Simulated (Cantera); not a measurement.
What does this Cantera script print?

```python
import numpy as np
import cantera as ct

gas_names = """
    C CCL CCLF3 CCL2 CCL2F2 CCL3 CCL3F CCL4 CF CF2 CF3 CF4 CH CHCL CHCLF2 CHCL2F CHCL3 CHF3 CH2 CH2CLF
    CH2CL2 CH2F2 CH3 CH3CL CH3F CH4 C2 C2CL2 C2CL4 C2CL6 C2F2 C2F4 C2H C2HCL C2HF C2H2,acetylene
    C2H2,vinylidene C2H3,vinyl C2H4 C2H5 C2H6 C3 C3H3,propargyl C3H4,allene C3H4,propyne C3H4,cyclo-
    C3H5,allyl C3H6,propylene C3H6,cyclo- C3H7,n-propyl C3H7,i-propyl C3H8 C4 C4H2 C4H4,1,3-cyclo-
    C4H6,butadiene C4H6,2-butyne C4H6,cyclo- C4H8,1-butene C4H8,cis2-buten C4H8,tr2-butene
    C4H8,isobutene C4H8,cyclo- C4H9,n-butyl C4H9,i-butyl C4H9,s-butyl C4H9,t-butyl C4H10,isobutane
    C4H10,n-butane C5 C5H6,1,3cyclo- C5H8,cyclo- C5H10,1-pentene C5H10,cyclo- C5H11,pentyl
    C5H11,t-pentyl C5H12,n-pentane C5H12,i-pentane CH3C(CH3)2CH3 C6H2 C6H5,phenyl C6H6 C6H10,cyclo-
    C6H12,1-hexene C6H12,cyclo- C6H13,n-hexyl C7H7,benzyl C7H8 C7H14,1-heptene C7H15,n-heptyl
    C7H16,n-heptane C8H8,styrene C8H10,ethylbenz C8H16,1-octene C8H17,n-octyl C8H18,isooctane
    C8H18,n-octane C9H19,n-nonyl C10H8,naphthale C10H21,n-decyl C12H9,o-bipheny C12H10,bipheny CL CLF
    CLF3 CL2 F F2 H HCL HF H2 H2F2 H3F3 H4F4 H5F5 H6F6 H7F7
""".split()
cond_names = """
    C(gr) C6H6(L) C7H8(L) C8H18(L),n-octa
""".split()


def load(file, names, dense=False):
    # The tables refer to 1 bar. Condensed volumes are neglected.
    table = {s.name: s for s in ct.Species.list_from_file(file)}
    out = []
    for n in names:
        d = dict(table[n].input_data)
        d["thermo"] = dict(d["thermo"], **{"reference-pressure": 1e5})
        if dense:
            d["equation-of-state"] = {"model": "constant-volume", "density": "1e6 g/cm^3"}
        out.append(ct.Species.from_dict(d))
    return out


gas = ct.Solution(thermo="ideal-gas", species=load("nasa_gas.yaml", gas_names))
cond = {s.name: ct.Solution(thermo="fixed-stoichiometry", species=[s], name=s.name)
        for s in load("nasa_condensed.yaml", cond_names, dense=True)}
atoms = {
    'CCl4': {'C': 1, 'CL': 4},
    'F2': {'F': 2},
    'HF': {'H': 1, 'F': 1},
}
top_T = {'C(gr)': 4500}  # K; cautious upper limits of use, not melting points


def equilibrate(T, P, feed):
    n = {}
    for name, mol in feed.items():
        for a, k in atoms[name].items():
            n[a] = n.get(a, 0.0) + k * mol
    gas.TPX = T, P, n
    mass = sum(n.values()) * gas.mean_molecular_weight
    gas.equilibrate("TP")
    valid = [c for c in cond.values() if c.min_temp <= T <= top_T.get(c.name, c.max_temp)]
    mix = ct.Mixture([(gas, mass / gas.mean_molecular_weight)] + [(c, 0.0) for c in valid])
    mix.T, mix.P = T, P
    mix.equilibrate("TP", solver="vcs", rtol=1e-11, max_steps=5000)
    return mix


results = []
feed = {'CCl4': 1, 'F2': 0.027, 'HF': 0.00085}  # mol
P = 64  # Pa
for T in [1073, 1123, 1173, 1223, 1273, 1323, 1373, 1423, 1473, 1523, 1573, 1623]:
    mix = equilibrate(T, P, feed)
    results.append((T, P, feed, dict(zip(mix.species_names, mix.species_moles))))
    x = sorted(zip(gas.X, gas.species_names), reverse=True)
    print(f"T = {T:g} K  P = {P:g} Pa  gas = {mix.phase_moles(0):.4g} mol")
    print("   x: " + "  ".join(f"{s} {v:.3e}" for v, s in x if v > 0.001))
    print("   condensed (mol): " + ("  ".join(f"{mix.phase(i).name} {mix.phase_moles(i):.4g}"
          for i in range(1, mix.n_phases) if mix.phase_moles(i) > 1e-12) or "none"))
```

It prints:

```
T = 1073 K  P = 64 Pa  gas = 2.056 mol
   x: CL2 9.513e-01  CL 4.146e-02  CF4 6.174e-03
   condensed (mol): C(gr) 0.986
T = 1123 K  P = 64 Pa  gas = 2.093 mol
   x: CL2 9.171e-01  CL 7.584e-02  CF4 6.082e-03
   condensed (mol): C(gr) 0.986
T = 1173 K  P = 64 Pa  gas = 2.154 mol
   x: CL2 8.630e-01  CL 1.301e-01  CF4 5.927e-03
   condensed (mol): C(gr) 0.986
T = 1223 K  P = 64 Pa  gas = 2.249 mol
   x: CL2 7.840e-01  CL 2.094e-01  CF4 5.693e-03
   condensed (mol): C(gr) 0.9861
T = 1273 K  P = 64 Pa  gas = 2.392 mol
   x: CL2 6.781e-01  CL 3.158e-01  CF4 5.374e-03
   condensed (mol): C(gr) 0.9861
T = 1323 K  P = 64 Pa  gas = 2.59 mol
   x: CL2 5.496e-01  CL 4.447e-01  CF4 4.982e-03
   condensed (mol): C(gr) 0.9862
T = 1373 K  P = 64 Pa  gas = 2.843 mol
   x: CL 5.831e-01  CL2 4.117e-01  CF4 4.556e-03
   condensed (mol): C(gr) 0.9862
T = 1423 K  P = 64 Pa  gas = 3.128 mol
   x: CL 7.120e-01  CL2 2.833e-01  CF4 4.150e-03
   condensed (mol): C(gr) 0.9863
T = 1473 K  P = 64 Pa  gas = 3.401 mol
   x: CL 8.152e-01  CL2 1.804e-01  CF4 3.807e-03
   condensed (mol): C(gr) 0.9863
T = 1523 K  P = 64 Pa  gas = 3.621 mol
   x: CL 8.870e-01  CL2 1.088e-01  CF4 3.529e-03
   condensed (mol): C(gr) 0.9863
T = 1573 K  P = 64 Pa  gas = 3.775 mol
   x: CL 9.320e-01  CL2 6.375e-02  CF4 3.275e-03
   condensed (mol): C(gr) 0.9863
T = 1623 K  P = 64 Pa  gas = 3.873 mol
   x: CL 9.582e-01  CL2 3.719e-02  CF4 2.979e-03
   condensed (mol): C(gr) 0.9863
```

Method: chemical equilibrium by Gibbs-energy minimisation in Cantera with the NASA 1993 tables (ideal gas, pure condensed phases). Gases not in the tables: C2F6 and larger saturated fluorocarbons.
